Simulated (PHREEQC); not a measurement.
# Buffer

Make-up at 25 °C: 0.0062 mol/kgw KH2PO4, 0.0019 mol/kgw Na2CO3 and 0.067 mol/kgw NaCl. Closed to the air; pH follows from the charge balance.

Computed with PHREEQC (ion-association model, phreeqc.dat).

Each row changes one thing in this solution. No solid was allowed to form.

```
case                                             pH  ionic strength (mol/kgw)  HCO3- (mol/kgw)  CO2 (mol/kgw)  NaHCO3 (mol/kgw)  CO3-2 (mol/kgw)
--------------------------------------------  -----  ------------------------  ---------------  -------------  ----------------  ---------------
as made                                        6.68                    0.0791          0.00136       0.000500           3.41e-5          6.00e-7
NaCl replaced by Na2SO4 at the same molality   6.59                     0.191                …       0.000540           5.03e-5          5.72e-7
temperature from 25 to 65 °C                   6.59                    0.0791          0.00134       0.000533                 …                …
KH2PO4 from 0.0062 to 0.062 mol/kgw               …                     0.136         0.000353        0.00154                 …          1.41e-8
KH2PO4 left out                               10.47                    0.0712         0.000371        2.24e-8           9.36e-6         0.000974
```

Task: Complete the blanks.

Result: 
- NaCl replaced by Na2SO4 at the same molality, HCO3- (mol/kgw): 0.00131
- temperature from 25 to 65 °C, NaHCO3 (mol/kgw): 2.64e-5
- temperature from 25 to 65 °C, CO3-2 (mol/kgw): 7.73e-7
- KH2PO4 from 0.0062 to 0.062 mol/kgw, pH: 5.59
- KH2PO4 from 0.0062 to 0.062 mol/kgw, NaHCO3 (mol/kgw): 8.05e-6

Away from 25 °C the constants follow the database's enthalpies or fits; those with neither stay at their 25 °C values.
